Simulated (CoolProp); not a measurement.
A single-stage vapour-compression cycle with the fluid: evaporating at 294.15 K (dew point), condensing at 320.15 K (bubble point), superheat 5 K, subcooling 0 K, compressor efficiency 0.75, no pressure losses. The same conditions are run with several fluids, on thermodynamics alone (safety and materials aside).

Values from CoolProp's reference Helmholtz-energy equation of state of each fluid (cyclopropane: Polt 1992; 1-butene: Lemmon 2005; chlorine: Thol 2021; acetone: Lemmon 2006; R113: Marx 1992; propyne: Polt 1992). The equations of Platzer and Polt are older, rougher fits.

```
fluid         cooling COP  pressure ratio  discharge temperature (K)  refrigerating effect (kJ/kg)  volumetric capacity (kJ/m³)
------------  -----------  --------------  -------------------------  ----------------------------  ---------------------------
cyclopropane         7.48            1.94                      339.5                    (withheld)                         4410
1-butene             7.57            2.10                 (withheld)                           311                         2000
chlorine             7.48            1.94                      366.2                           228                         4970
acetone              7.91            2.85                      346.1                           489                          301
R113                 7.75            2.60                      326.2                           132                          386
propyne              7.60            2.03                 (withheld)                           417                         3840
```

Task: Complete the blanks.

Result: 
- cyclopropane, refrigerating effect (kJ/kg): 356
- 1-butene, discharge temperature (K): 330.0
- propyne, discharge temperature (K): 340.0
